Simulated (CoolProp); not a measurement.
A single-stage vapour-compression cycle with the fluid: evaporating at 252.15 K (dew point), condensing at 312.15 K (bubble point), superheat 10 K, subcooling 2 K, compressor efficiency 0.7, no pressure losses. The same conditions are run with several fluids, on thermodynamics alone (safety and materials aside).

Computed with CoolProp (reference Helmholtz-energy equation of state of each fluid (R1336mzz(E): Akasaka 2023; fluoroethane (R161): Wu 2012; R1233zd(E): Akasaka 2022; R1123: Akasaka 2020; isobutane: Bücker 2006; R125: Lemmon 2005)).

| fluid | cooling COP | pressure ratio | discharge temperature (K) | refrigerating effect (kJ/kg) | volumetric capacity (kJ/m³) |
|---|---|---|---|---|---|
| R1336mzz(E) | 2.16 | 11.6 | 327.3 | 104 | 212 |
| fluoroethane (R161) | 2.26 | 6.49 | 372.9 | 291 | 1380 |
| R1233zd(E) | 2.38 | 11.9 | 347.3 | 152 | 162 |
| R1123 | 1.86 | 5.32 | 352.6 | 111 | 2590 |
| isobutane | 2.27 | 7.45 | 336.0 | 253 | 481 |
| R125 | 1.86 | 6.04 | 335.4 | 80.4 | 1570 |
